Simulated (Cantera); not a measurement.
A closed system holds: 1 mol TEOS, a varied amount of CO2, equilibrated at 0.100 bar.

These are equilibrium values from Cantera (NASA tables, ideal gas, pure condensed phases), not measurements of a reactor. Candidate condensed phases: C, C6H6, C7H8, C8H18, H2O, Si, SiC, SiO2; 123 gas species. The feed counts by its element totals alone. Mutual solubility and eutectic melting of coexisting phases are not modelled. The tables hold silica as quartz up to 1696 K and as liquid above; real silica turns to tridymite and cristobalite and melts near 1996 K. Equilibrium is a limit: real reactors are often held back by kinetics, nucleation or transport.

Stable condensed phases, one row left out:

```
T in K \ n(CO2) in mol
         0.37 0.47 0.61 0.79    1  1.3  1.7  2.2  2.9  3.7  4.8
   1725     A    A    A    A    A    A    A    A    A    B    B
   1575     A    A    A    A    A    A    A    A    A    C    C
   1500     D    E    E    E    E    E    E    E    E    E    E
   1425     E    E    E    E    E    E    E    E    E    E    E
   1350     E    E    E    E    E    E    E    E    E    E    E
   1275     E    E    E    E    E    E    E    E    E    E    E
   1200     E    E    E    E    E    E    E    E    E    E    E
   1125     E    E    E    E    E    E    E    E    E    E    E
   1050     E    E    E    E    E    E    E    E    E    E    E
    975     E    E    E    E    E    E    E    E    E    E    E
    900     E    E    E    E    E    E    E    E    E    E    E
    825     E    E    E    E    E    E    E    E    E    E    E
    750     E    E    E    E    E    E    E    E    E    E    E
```

A: C + SiC; B: SiC; C: SiC + SiO2; D: C + SiC + SiO2; E: C + SiO2.

Give the row for 1650 K.

0.37: C + SiC; 0.47: C + SiC; 0.61: C + SiC; 0.79: C + SiC; 1: C + SiC; 1.3: C + SiC; 1.7: C + SiC; 2.2: C + SiC; 2.9: C + SiC; 3.7: SiC + SiO2; 4.8: SiC + SiO2.
